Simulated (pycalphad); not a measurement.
CALPHAD calculation (pycalphad, COST 507 light-alloy database (1999)), 1 atm. The data set is of 1999 and partly superseded. Amounts are mole fractions of atoms.

### Question
Give the equilibrium state of Al-1.887Si-3.437C (wt.%) at 725 K.

### Answer
```
T = 725.00 K, P = 101325 Pa, N = 1 mol of atoms
G = -29552 J/mol, H = 5584 J/mol, S = 48.46 J/(mol K)  (SER reference)
chemical potentials (J/mol): Al -26184, Si -19207, C -73277
phase             fraction      x(Al)      x(Si)       x(C)
FCC_A1              0.8318     0.9959     0.0041   7.77e-14
AL8SIC7             0.0970     0.5000     0.0625     0.4375
AL4SIC4             0.0713     0.4444     0.1111     0.4444
```

### Question
Give the equilibrium state of Al-1.887Si-3.437C (wt.%) at 1450 K.

### Answer
```
T = 1450.00 K, P = 101325 Pa, N = 1 mol of atoms
G = -78542 J/mol, H = 37120 J/mol, S = 79.77 J/(mol K)  (SER reference)
chemical potentials (J/mol): Al -78883, Si -105779, C -67963
phase             fraction      x(Al)      x(Si)       x(C)
LIQUID              0.8272     0.9791     0.0209   5.91e-05
AL4C3               0.1728     0.5706   0.000832     0.4286
```

Database names, with the compositions (at.%) that they take in these runs: AL4C3: Al 57 C 43; AL8SIC7: Al 50 C 44 Si 6; AL4SIC4: Al 44 C 44 Si 11. FCC_A1 is fcc.
